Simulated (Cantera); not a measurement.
## Dilute partial oxidation

An isothermal, constant-pressure homogeneous reactor starts with C₂H₄ : O₂ : N₂ = 0.017 : 0.011 : 1 (molar parts), at 1000 K and 20.0 bar.

Model: GRI-Mech 3.0 (53 species, 325 reactions), integrated in Cantera. GRI-Mech 3.0 was tuned for natural gas; its chemistry of ethylene as a main component is partial and can be far from experiment. GRI-Mech 3.0 stops at C3 and has no aromatics, soot or wall deposition, so with more carbon than oxygen in the feed, carbon stays in small species such as C2H2 where larger ones or solid carbon would form. The pressure lies above the range GRI-Mech 3.0 was tuned for (to about 10 atm).

```csv
t (s),x C₂H₄,x O₂,x CH₂CO,x N₂O,x CH₃,x NO
0.000700,0.0165,0.0107,<1e-12,<1e-12,<1e-12,<1e-12
0.00199,0.0165,0.0107,<1e-12,<1e-12,<1e-12,<1e-12
0.00568,0.0165,0.0107,<1e-12,<1e-12,<1e-12,<1e-12
0.0162,0.0165,0.0107,<1e-12,<1e-12,<1e-12,<1e-12
0.0461,0.0165,0.0107,3.32e-12,<1e-12,<1e-12,<1e-12
0.131,0.0165,0.0107,3.68e-11,<1e-12,<1e-12,<1e-12
0.374,0.00864,8.50e-7,0.00111,3.61e-9,4.09e-7,<1e-12
1.07,0.00863,7.73e-9,0.000985,3.54e-9,1.71e-8,<1e-12
3.04,0.00860,<1e-12,0.000754,3.34e-9,1.54e-8,<1e-12
8.65,0.00853,<1e-12,0.000382,2.84e-9,1.11e-8,<1e-12
24.6,0.00842,<1e-12,7.29e-5,1.80e-9,6.63e-9,<1e-12
70.2,0.00829,<1e-12,1.27e-6,4.93e-10,5.61e-9,<1e-12
200,0.00816,<1e-12,7.31e-8,1.25e-11,5.97e-9,<1e-12
```
x: mole fraction; the columns are a selection and need not sum to one.

Equilibrium at this temperature and pressure: C₂H₄ 4.88e-6, O₂ <1e-12, CH₂CO 1.22e-9, N₂O <1e-12, CH₃ 1.05e-9, NO <1e-12 (gas phase only).
